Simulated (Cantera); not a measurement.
Standard-state values (1 bar) from the NASA 1993 polynomials, evaluated with Cantera. Values are per mole of reaction as written; species without (g) are pure solids or liquids, kept so even where they would boil at 1 bar.

H₂O₂(g) + 2 Sr → 2 H(g) + 2 SrO, with ΔH° = -611.7 kJ and ΔS° = -3.8 J/K at 300 K.

**Question.** How far is the shortcut ΔG° ≈ ΔH°(300 K) − T·ΔS°(300 K) from the full temperature-dependent value at 1550, 1625, 1700, 1775, 1850, 1925, 2000, 2075 K?

**Answer.** 
| T (K) | shortcut (kJ) | full (kJ) | difference (kJ) | difference in log10 K | condensed phases |
|---|---|---|---|---|---|
| 1550 | -605.8 | -639.1 | 33.3 | -1.12 | Sr(l), SrO(s) |
| 1625 | -605.5 | -641.2 | 35.7 | -1.15 | Sr(l), SrO(s) |
| 1700 | -605.3 | -643.4 | 38.2 | -1.17 | Sr(l), SrO(s) |
| 1775 | -605.0 | -645.7 | 40.7 | -1.20 | Sr(l), SrO(s) |
| 1850 | -604.7 | -648.0 | 43.3 | -1.22 | Sr(l), SrO(s) |
| 1925 | -604.4 | -650.3 | 45.9 | -1.25 | Sr(l), SrO(s) |
| 2000 | -604.1 | -652.8 | 48.6 | -1.27 | Sr(l), SrO(s) |
| 2075 | -603.8 | -655.2 | 51.4 | -1.29 | Sr(l), SrO(s) |
The shortcut ignores heat capacities and the phase changes listed.
